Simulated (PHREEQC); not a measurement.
Part of a PHREEQC output (ion-association model, wateq4f.dat) (species under 1e-09 mol/kgw left out):

```
Initial solution 1.

-----------------------------Solution composition------------------------------

	Elements           Molality       Moles

	S(6)              1.100e-02   1.100e-02

----------------------------Description of solution----------------------------

                                       pH  =   1.831      Charge balance
                                       pe  =   4.000
                        Activity of water  =   1.000
                 Ionic strength (mol/kgw)  =   2.234e-02
                       Mass of water (kg)  =   1.000e+00
                 Total alkalinity (eq/kg)  =  -2.200e-02
                       Temperature (°C)  =  25.00
                  Electrical balance (eq)  =  -9.724e-12
 Percent error, 100*(Cat-|An|)/(Cat+|An|)  =  -0.00
                               Iterations  =   9
                                  Total H  = 1.110344e+02
                                  Total O  = 5.555022e+01

----------------------------Distribution of species----------------------------

                                               Log       Log       Log    mole V
   Species          Molality    Activity  Molality  Activity     Gamma  cm³/mol

   H+              1.667e-02   1.476e-02    -1.778    -1.831    -0.053      0.00
   H2O             5.551e+01   9.995e-01     1.744    -0.000     0.000     18.07
S(6)          1.100e-02
   SO4-2           5.668e-03   3.219e-03    -2.247    -2.492    -0.246     (0)
   HSO4-           5.332e-03   4.618e-03    -2.273    -2.336    -0.062     (0)

------------------------------Saturation indices-------------------------------

  Phase               SI** log IAP   log K(298 K,   1 atm)

  H2(g)           -11.66    -14.81   -3.15  H2
  H2O(g)           -1.51     -0.00    1.51  H2O
  O2(g)           -59.86    -62.76   -2.89  O2

**For a gas, SI = log10(fugacity). Fugacity = pressure * phi / 1 atm.
  For ideal gases, phi = 1.
```

Question: What share of the S does its main species hold, and what mean charge does dissolved S carry?

Answer: SO4-2 holds 52 % of the S; over all its species the charge per S is -1.52.

No solid was allowed to form. Species that the database lacks are ignored. Rows of some solids may be left out of the saturation table. The pe isn't typed and stays at its default of 4, so the indices of metals, sulfur and redox gases mean little.
